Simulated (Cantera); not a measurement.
Input: 1 mol C2H4, 0.62 mol O2, 0.87 mol N2, held at 2650 K and 0.300 bar.

Cantera equilibrium calculation (NASA polynomials, part measured and part estimated; ideal gas, pure solids and liquids). Candidate condensed phases: C, C6H6, C7H8, C8H18, H2O; 136 gas species. The numbers say what is thermodynamically allowed, not how fast it happens.

Base state: H2 0.421, CO 0.293, N2 0.189, H 0.0555, HCN 0.0285, C2H2 (acetylene) 0.00826, HNC 0.00392, CN 0.000265 (mole fractions); condensed: C(graphite).

Task: What changes in the equilibrium state with this change: pressure from 0.300 bar to 13.3 mbar?

Result: 
```csv
species,before,after
H2,0.421,0.301
CO,0.293,0.268
H,0.0555,0.223
HCN,0.0285,0.0231
N2,0.189,0.174
C2,1.41e-6,3.18e-5
C,3.88e-6,8.72e-5
C3,1.49e-5,0.000336
CH3,1.45e-5,1.86e-6
CN,0.000265,0.00121
"C(graphite), mol",0.549,0.567
```

Task: What changes in the equilibrium state with this change: C2H4 replaced by C2H5OH?

Result: 
| species | before | after |
|---|---|---|
| H2 | 0.421 | 0.433 |
| CO | 0.293 | 0.327 |
| N2 | 0.189 | 0.144 |
| H2O | 6.34e-7 | 0.0345 |
| HCN | 0.0285 | 5.31e-7 |
| H | 0.0555 | 0.0563 |
| C2H2 (acetylene) | 0.00826 | <1e-9 |
| C2H | 0.000105 | <1e-9 |
| C4H2 | 6.72e-5 | <1e-9 |
| CO2 | 6.70e-8 | 0.00395 |
| C(graphite), mol | 0.549 | 0 |

Task: What changes in the equilibrium state with this change: C2H4 replaced by CH3OH?

Result: 
```
species            before    after
----------------  -------  -------
H2O               6.34e-7    0.258
H2                  0.421    0.218
N2                  0.189    0.218
CO                  0.293    0.213
HCN                0.0285  2.04e-8
CO2               6.70e-8   0.0382
OH                2.04e-8   0.0115
H                  0.0555   0.0400
C2H2 (acetylene)  0.00826    <1e-9
HNC               0.00392  2.81e-9
C(graphite), mol    0.549        0
```
